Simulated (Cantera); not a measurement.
Charge: 1 mol SiC, 0.12 mol O2, 320 mol N2, at 1377 °C and 120000 Pa.

Equilibrium computed with Cantera from the NASA thermochemical tables; the gas is ideal and each condensed phase is pure. Candidate condensed phases: C, Si, SiC, SiO2, Si2N2O, Si3N4; 34 gas species. The numbers say what is thermodynamically allowed, not how fast it happens.

Base state: N2 0.999, CO 0.000750 (mole fractions); condensed: C(graphite) + Si3N4(s).

Problem. What changes in the equilibrium state with this change: 0.87 mol CH4 added?

Solution. 
```json
[
 {"species": "N2", "before": "0.999", "after": "0.994"},
 {"species": "H2", "before": "0", "after": "0.00531"},
 {"species": "CO", "before": "0.000750", "after": "0.000745"},
 {"species": "HCN", "before": "0", "after": "0.000201"},
 {"species": "C(graphite), mol", "before": "0.760", "after": "1.56"},
 {"species": "Si3N4(s), mol", "before": "0.333", "after": "0.333"}
]
```
Further candidate phases: C6H6, C7H8, C8H18, H2O.
